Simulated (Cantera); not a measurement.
A closed system holds: 1 mol Fe2O3, 4.8 mol SO2, 6.1 mol CO2, 0.85 mol SO3.

Method: chemical equilibrium by Gibbs-energy minimisation in Cantera with the NASA 1993 tables (ideal gas, pure condensed phases). Candidate condensed phases: C, Fe, Fe(CO)5, FeO, FeS, FeSO4, FeS2, Fe2O3, Fe2(SO4)3, Fe3O4, S; 25 gas species. Mutual solubility and eutectic melting of coexisting phases are not modelled. The numbers say what is thermodynamically allowed, not how fast it happens.

**Question.** What condenses at these points (T in K, P in Pa): (1450, 3500); (1700, 45000); (1350, 160000); (1700, 1000); (1250, 160000); (1300, 2000000)?

**Answer.** 
```tsv
T (K)	P in Pa	condensed phases	Fe condensed (%)
1450	3500	Fe2O3 + Fe3O4	100.0
1700	45000	Fe3O4	100.0
1350	160000	Fe2O3	100.0
1700	1000	Fe3O4	100.0
1250	160000	Fe2O3	100.0
1300	2000000	Fe2O3	100.0
```
